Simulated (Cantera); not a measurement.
A perfectly stirred reactor is fed with C₂H₆ : O₂ : N₂ = 1 : 4.02 : 17.3 (molar parts), equivalence ratio 0.87, at 683 Torr; it is adiabatic with a 400 K inlet, and is followed from long to short residence time, starting on the burning branch (τ in s: 0.19, 0.052, 0.014, 0.0037, 0.00097, 0.00026, 6.9e-05, 1.8e-05, 4.8e-06).

Model: GRI-Mech 3.0 (53 species, 325 reactions), integrated in Cantera.

Question: Predict: blow-out, bracketed by the residence times tried; x(C₂H₆) at τ = 0.190 s; x(O₂) at τ = 0.190 s; x(OH) at τ = 0.190 s; x(CO₂) at τ = 0.190 s; x(CO) at τ = 0.190 s; x(C₂H₆) at τ = 0.970 ms; x(O₂) at τ = 0.970 ms; x(OH) at τ = 0.970 ms; x(CO₂) at τ = 0.970 ms; x(CO) at τ = 0.970 ms.

Answer: 
- blow-out, bracketed by the residence times tried: burning at 0.260 ms, out at 69.0 µs
- x(C₂H₆) at τ = 0.190 s: 2.55e-7
- x(O₂) at τ = 0.190 s: 0.0233
- x(OH) at τ = 0.190 s: 0.00251
- x(CO₂) at τ = 0.190 s: 0.0850
- x(CO) at τ = 0.190 s: 0.00246
- x(C₂H₆) at τ = 0.970 ms: 2.11e-5
- x(O₂) at τ = 0.970 ms: 0.0320
- x(OH) at τ = 0.970 ms: 0.00599
- x(CO₂) at τ = 0.970 ms: 0.0688
- x(CO) at τ = 0.970 ms: 0.0171
